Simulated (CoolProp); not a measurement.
The fluid at 298.15 K and 1.18 MPa is throttled through a valve to 0.627 MPa with no heat exchange. The same conditions are run with several fluids, on thermodynamics alone (safety and materials aside).

The numbers come from the reference Helmholtz-energy equation of state of each fluid (CH3F (R41): Lemmon 2006; R13: Platzer 1990; nitrogen: Span 2000; oxygen: Schmidt 1985; CHF3 (R23): Penoncello 2003) in CoolProp. The equations of Platzer and Polt are older, rougher fits.

Problem. Rank CH3F (R41), R13, nitrogen, oxygen, CHF3 (R23) by temperature change (K), highest first.

Solution. nitrogen (-1.2), oxygen (-1.5), R13 (-6.9), CHF3 (R23) (-7.4), CH3F (R41) (-10.2)

```csv
fluid,final density (kg/m³)
CH3F (R41),9.48
R13,28.9
nitrogen,7.12
oxygen,8.17
CHF3 (R23),19.2
```
